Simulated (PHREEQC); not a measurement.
0.21 g of hydrous ferric oxide (600 m²/g; 0.2 weak and 0.005 strong sites per Fe, Dzombak-Morel constants, diffuse double layer) in 1 kg of water with 0.005 mol/kgw of an inert sodium salt and 6.1e-06 mol/kgw CdCl2, at 25 °C; the pH is set by adding NaOH or the inert anion's acid. Oxygen alone is held at its pressure in air (log pO2 = -0.68). The system is closed to CO2. Nothing may precipitate in this run.

Computed with PHREEQC (ion-association model, wateq4f.dat).

```tsv
pH	Cd sorbed (%)	surface charge σ (C/m²)	surface potential ψ (mV)
3	0.0	0.303	215
3.5	0.0	0.243	207
4	0.0	0.183	193
4.5	0.1	0.132	177
5	0.4	0.091	158
5.5	2.8	0.060	137
6	17.5	0.038	114
6.5	58.2	0.023	89
7	90.5	0.013	63
7.5	98.8	0.006	36
8	99.9	0.001	8
8.5	100.0	-0.003	-21
9	100.0	-0.009	-48
```

Complexes and solids missing from the database can't appear. The oxide is taken as insoluble; below pH 4 it would dissolve.
